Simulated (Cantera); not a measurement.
A Cantera script and what it prints.

```python
import numpy as np
import cantera as ct

gas_names = """
    C CF CF2 CF3 CF4 CH CHF3 CH2 CH2F2 CH3 CH3F CH4 C2 C2F2 C2F4 C2H C2HF C2H2,acetylene C2H2,vinylidene
    C2H3,vinyl C2H4 C2H5 C2H6 C3 C3H3,propargyl C3H4,allene C3H4,propyne C3H4,cyclo- C3H5,allyl
    C3H6,propylene C3H6,cyclo- C3H7,n-propyl C3H7,i-propyl C3H8 C4 C4H2 C4H4,1,3-cyclo- C4H6,butadiene
    C4H6,2-butyne C4H6,cyclo- C4H8,1-butene C4H8,cis2-buten C4H8,tr2-butene C4H8,isobutene C4H8,cyclo-
    C4H9,n-butyl C4H9,i-butyl C4H9,s-butyl C4H9,t-butyl C4H10,isobutane C4H10,n-butane C5 C5H6,1,3cyclo-
    C5H8,cyclo- C5H10,1-pentene C5H10,cyclo- C5H11,pentyl C5H11,t-pentyl C5H12,n-pentane C5H12,i-pentane
    CH3C(CH3)2CH3 C6H2 C6H5,phenyl C6H6 C6H10,cyclo- C6H12,1-hexene C6H12,cyclo- C6H13,n-hexyl
    C7H7,benzyl C7H8 C7H14,1-heptene C7H15,n-heptyl C7H16,n-heptane C8H8,styrene C8H10,ethylbenz
    C8H16,1-octene C8H17,n-octyl C8H18,isooctane C8H18,n-octane C9H19,n-nonyl C10H8,naphthale
    C10H21,n-decyl C12H9,o-bipheny C12H10,bipheny F F2 H HF H2 H2F2 H3F3 H4F4 H5F5 H6F6 H7F7
""".split()
cond_names = """
    C(gr) C6H6(L) C7H8(L) C8H18(L),n-octa
""".split()


def load(file, names, dense=False):
    # The tables refer to 1 bar. Condensed volumes are neglected.
    table = {s.name: s for s in ct.Species.list_from_file(file)}
    out = []
    for n in names:
        d = dict(table[n].input_data)
        d["thermo"] = dict(d["thermo"], **{"reference-pressure": 1e5})
        if dense:
            d["equation-of-state"] = {"model": "constant-volume", "density": "1e6 g/cm^3"}
        out.append(ct.Species.from_dict(d))
    return out


gas = ct.Solution(thermo="ideal-gas", species=load("nasa_gas.yaml", gas_names))
cond = {s.name: ct.Solution(thermo="fixed-stoichiometry", species=[s], name=s.name)
        for s in load("nasa_condensed.yaml", cond_names, dense=True)}
atoms = {
    'C2F6': {'C': 2, 'F': 6},
    'CH4': {'C': 1, 'H': 4},
    'H2': {'H': 2},
}
top_T = {'C(gr)': 4500}  # K; cautious upper limits of use, not melting points


def equilibrate(T, P, feed):
    n = {}
    for name, mol in feed.items():
        for a, k in atoms[name].items():
            n[a] = n.get(a, 0.0) + k * mol
    gas.TPX = T, P, n
    mass = sum(n.values()) * gas.mean_molecular_weight
    gas.equilibrate("TP")
    valid = [c for c in cond.values() if c.min_temp <= T <= top_T.get(c.name, c.max_temp)]
    mix = ct.Mixture([(gas, mass / gas.mean_molecular_weight)] + [(c, 0.0) for c in valid])
    mix.T, mix.P = T, P
    mix.equilibrate("TP", solver="vcs", rtol=1e-11, max_steps=5000)
    return mix


results = []
feed = {'C2F6': 1, 'CH4': 0.26, 'H2': 0.13}  # mol
P = 133.322  # Pa
for T in [2648, 2698, 2748, 2798, 2848, 2898, 2948, 2998]:
    mix = equilibrate(T, P, feed)
    results.append((T, P, feed, dict(zip(mix.species_names, mix.species_moles))))
    x = sorted(zip(gas.X, gas.species_names), reverse=True)
    print(f"T = {T:g} K  P = {P:g} Pa  gas = {mix.phase_moles(0):.4g} mol")
    print("   x: " + "  ".join(f"{s} {v:.3e}" for v, s in x if v > 0.0001))
    print("   condensed (mol): " + ("  ".join(f"{mix.phase(i).name} {mix.phase_moles(i):.4g}"
          for i in range(1, mix.n_phases) if mix.phase_moles(i) > 1e-12) or "none"))
```

Output:

```
T = 2648 K  P = 133.322 Pa  gas = 5.866 mol
   x: F 7.097e-01  HF 2.201e-01  CF 3.556e-02  CF2 2.867e-02  C3 3.265e-03  H 1.513e-03  C 8.514e-04  C2 3.094e-04
   condensed (mol): C(gr) 1.816
T = 2698 K  P = 133.322 Pa  gas = 5.94 mol
   x: F 7.107e-01  HF 2.164e-01  CF 4.068e-02  CF2 2.114e-02  C3 6.428e-03  H 2.447e-03  C 1.552e-03  C2 6.152e-04
   condensed (mol): C(gr) 1.76
T = 2748 K  P = 133.322 Pa  gas = 6.029 mol
   x: F 7.065e-01  HF 2.117e-01  CF 4.597e-02  CF2 1.552e-02  C3 1.234e-02  H 3.899e-03  C 2.768e-03  C2 1.192e-03
   condensed (mol): C(gr) 1.631
T = 2798 K  P = 133.322 Pa  gas = 6.156 mol
   x: F 6.958e-01  HF 2.050e-01  CF 5.121e-02  C3 2.311e-02  CF2 1.131e-02  H 6.100e-03  C 4.835e-03  C2 2.255e-03  C5 2.194e-04
   condensed (mol): C(gr) 1.383
T = 2848 K  P = 133.322 Pa  gas = 6.36 mol
   x: F 6.762e-01  HF 1.950e-01  CF 5.602e-02  C3 4.231e-02  H 9.347e-03  C 8.280e-03  CF2 8.096e-03  C2 4.171e-03  C5 4.768e-04
   condensed (mol): C(gr) 0.921
T = 2898 K  P = 133.322 Pa  gas = 6.718 mol
   x: F 6.428e-01  HF 1.794e-01  C3 7.581e-02  CF 5.968e-02  H 1.395e-02  C 1.392e-02  C2 7.547e-03  CF2 5.598e-03  C5 1.008e-03  C4 1.896e-04
   condensed (mol): C(gr) 0.05817
T = 2948 K  P = 133.322 Pa  gas = 6.835 mol
   x: F 6.451e-01  HF 1.700e-01  C3 7.629e-02  CF 5.554e-02  H 2.003e-02  C 1.909e-02  C2 9.233e-03  CF2 3.616e-03  C5 8.208e-04  C4 1.841e-04  C2H 1.174e-04
   condensed (mol): none
T = 2998 K  P = 133.322 Pa  gas = 6.948 mol
   x: F 6.488e-01  HF 1.590e-01  C3 7.345e-02  CF 5.116e-02  H 2.791e-02  C 2.553e-02  C2 1.090e-02  CF2 2.345e-03  C5 6.260e-04  C4 1.689e-04  C2H 1.386e-04
   condensed (mol): none
```

Equilibrium computed with Cantera from the NASA thermochemical tables; the gas is ideal and each condensed phase is pure. The feed counts by its element totals alone.
